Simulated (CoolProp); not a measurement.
The fluid at 298.15 K and 1.45 MPa flows at 2.7 m/s in a round tube of 100 mm bore and 0.25 µm roughness, fully developed (64/Re and Nu = 3.66 if laminar; Colebrook and Gnielinski if turbulent). The same conditions are run with several fluids, on thermodynamics alone (safety and materials aside).

Computed with CoolProp (reference Helmholtz-energy equation of state of each fluid (R124: de Vries 1995; n-dodecane: Lemmon 2004; ethylbenzene: Zhou 2012; ammonia: Gao 2020; R236FA: Pan 2012)).

```tsv
fluid	Reynolds number	Darcy friction factor	pressure drop (Pa/m)	heat-transfer coefficient (W/(m² K))	mass flow (kg/h)
R124	___	0.0110	___	___	104000
n-dodecane	146000	0.0167	___	1830	57000
ethylbenzene	377000	0.0139	437	2650	65900
ammonia	1230000	0.0113	249	10100	46100
R236FA	___	0.0113	561	___	104000
```

**Question.** Complete the blanks.

**Answer.** 
- R124, Reynolds number: 1450000
- R124, pressure drop (Pa/m): 546
- R124, heat-transfer coefficient (W/(m² K)): 3300
- n-dodecane, pressure drop (Pa/m): 454
- R236FA, Reynolds number: 1260000
- R236FA, heat-transfer coefficient (W/(m² K)): 3370

Transport values come from each fluid's own correlations; those of R124, ethylbenzene, R236FA are estimates that may be off by 10 % or more.
